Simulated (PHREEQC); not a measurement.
## Buffer: an equilibrium model

Dissolve 0.31 mol H3PO4, 0.026 mol Na2CO3 and 0.011 mol KCl per kg of water at 25 °C. Closed to the air; pH follows from the charge balance.

All values are PHREEQC results (ion-association model, phreeqc.dat), not measurements.

Each row changes one thing in this solution. Precipitation was switched off in this run.

```
case                                                   pH  ionic strength (mol/kgw)  H2PO4- (mol/kgw)  HPO4-2 (mol/kgw)  KHPO4- (mol/kgw)  SI of Sylvite (KCl)
---------------------------------------------  ----------  ------------------------  ----------------  ----------------  ----------------  -------------------
as made                                              1.61                    0.0926            0.0816           4.25e-7           3.41e-9                -5.04
H3PO4 from 0.31 to 0.062 mol/kgw               (withheld)                    0.0646            0.0536           4.71e-6           4.26e-8                -5.01
Na2CO3 left out                                      1.37                    0.0619            0.0509        (withheld)           1.26e-9                -5.01
Na2CO3 from 0.026 to 0.0286 mol/kgw                  1.64                    0.0962            0.0852           4.74e-7           3.76e-9                -5.05
H3PO4 replaced by Na3PO4 at the same molality       12.14                      1.85           4.92e-8            0.0190           5.14e-5                -5.30
diluted 2-fold with water                            1.73                    0.0534            0.0479        (withheld)           1.38e-9                -5.60
```

Fill in the missing entries.


- H3PO4 from 0.31 to 0.062 mol/kgw, pH: 2.88
- Na2CO3 left out, HPO4-2 (mol/kgw): 1.38e-7
- diluted 2-fold with water, HPO4-2 (mol/kgw): 2.89e-7

The ionic strength passes 0.7 mol/kgw, the rough limit of the ion-association models, in H3PO4 replaced by Na3PO4 at the same molality.
